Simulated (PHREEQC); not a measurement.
PHREEQC input (ion-association model, phreeqc.dat):

```
SOLUTION 1
  temp 25
  units mmol/kgw
  pH 7 charge
  Cl 156
  Ca 43
  Na 70
END
USE solution 1
INCREMENTAL_REACTIONS true
KINETICS 1
  Pyrite
    -m0 0.028
    -parms 1.3 0.67 0.5 -0.11
  -steps 437500 437500 437000 438000 438000 437000 437000 438000 438000 437000 437000 438000 438000 437000 437000 438000
  -cvode true
EQUILIBRIUM_PHASES 1
  Anhydrite 0 0
  Goethite 0 0
  Halite 0 0
  O2(g) -0.68 10
SELECTED_OUTPUT 1
  -reset false
  -pH true
  -pe true
  -ionic_strength true
  -water true
  -kinetic_reactants Pyrite
  -totals Ca Cl Fe Na S Fe(2) Fe(3) S(-2) S(6)
  -molalities H+ Ca+2 Na+ Fe+2 Cl- SO4-2 OH- O2 HSO4- S-2
    HS- H2S CaOH+ CaSO4 CaHSO4+ NaOH NaSO4- FeOH+ Fe(OH)3- FeCl+
    FeSO4 FeHSO4+ Fe(HS)2 Fe(HS)3- Fe+3 FeOH+2 Fe(OH)2+ Fe(OH)3 Fe(OH)4- Fe(OH)2
    Fe2(OH)2+4 Fe3(OH)4+5 FeCl+2 FeCl2+ FeCl3 FeSO4+ FeHSO4+2 Fe(SO4)2-
  -equilibrium_phases Anhydrite Goethite Halite
  -saturation_indices Pyrite
PRINT
  -reset false
END
```

Selected output (columns that matter, 16 of 16 rows; time (s) added in front):

```
time (s)	pH	mu	Ca	Cl	Fe	Na	S	m_H+	m_Ca+2	m_Na+	Goethite	si_Pyrite	k_Pyrite	dk_Pyrite
437500	3.6591	0.19919	0.043	0.156	1.9032e-10	0.07	0.0001378	0.00027485	0.042947	0.069992	6.8898e-05	-235.53	0.027931	-6.8898e-05
875000	3.3889	0.19935	0.043	0.156	6.301e-10	0.07	0.00025726	0.00051194	0.042902	0.069986	0.00012863	-233.92	0.027871	-5.9733e-05
1.312e+06	3.2316	0.1995	0.043	0.156	1.3685e-09	0.070001	0.00037043	0.00073554	0.04286	0.06998	0.00018521	-232.97	0.027815	-5.6583e-05
1.75e+06	3.12	0.19965	0.043	0.156	2.4573e-09	0.070001	0.00047998	0.00095107	0.042819	0.069974	0.00023998	-232.3	0.02776	-5.4772e-05
2.188e+06	3.0337	0.19979	0.043001	0.156	3.9423e-09	0.070001	0.0005867	0.0011602	0.042779	0.069968	0.00029334	-231.79	0.027707	-5.3358e-05
2.625e+06	2.9635	0.19993	0.043001	0.156	5.8643e-09	0.070001	0.00069097	0.0013637	0.042741	0.069962	0.00034547	-231.37	0.027655	-5.2134e-05
3.062e+06	2.9043	0.20006	0.043001	0.156	8.2695e-09	0.070001	0.0007934	0.0015629	0.042703	0.069957	0.00039669	-231.01	0.027603	-5.1216e-05
3.5e+06	2.853	0.2002	0.043001	0.156	1.1209e-08	0.070001	0.00089452	0.0017589	0.042667	0.069952	0.00044724	-230.71	0.027553	-5.0559e-05
3.938e+06	2.8079	0.20033	0.043001	0.156	1.4719e-08	0.070002	0.00099431	0.0019515	0.042631	0.069946	0.00049713	-230.44	0.027503	-4.989e-05
4.375e+06	2.7677	0.20046	0.043001	0.156	1.8831e-08	0.070002	0.0010927	0.0021408	0.042595	0.069941	0.0005463	-230.2	0.027454	-4.9179e-05
4.812e+06	2.7314	0.20059	0.043001	0.156	2.3592e-08	0.070002	0.00119	0.0023273	0.042561	0.069936	0.00059494	-229.98	0.027405	-4.8645e-05
5.25e+06	2.6983	0.20072	0.043001	0.156	2.9055e-08	0.070002	0.0012865	0.0025119	0.042526	0.069931	0.00064321	-229.79	0.027357	-4.8271e-05
5.688e+06	2.6679	0.20085	0.043001	0.156	3.525e-08	0.070002	0.0013822	0.0026941	0.042493	0.069927	0.00069103	-229.6	0.027309	-4.7827e-05
6.125e+06	2.6399	0.20097	0.043001	0.15601	4.2196e-08	0.070002	0.0014768	0.0028738	0.04246	0.069922	0.00073833	-229.44	0.027262	-4.731e-05
6.562e+06	2.6138	0.20109	0.043002	0.15601	4.9945e-08	0.070002	0.0015707	0.0030515	0.042427	0.069917	0.00078526	-229.28	0.027215	-4.6932e-05
7e+06	2.5895	0.20122	0.043002	0.15601	5.8555e-08	0.070003	0.001664	0.0032277	0.042394	0.069912	0.00083193	-229.14	0.027168	-4.6685e-05
```

Species that the database lacks are ignored.
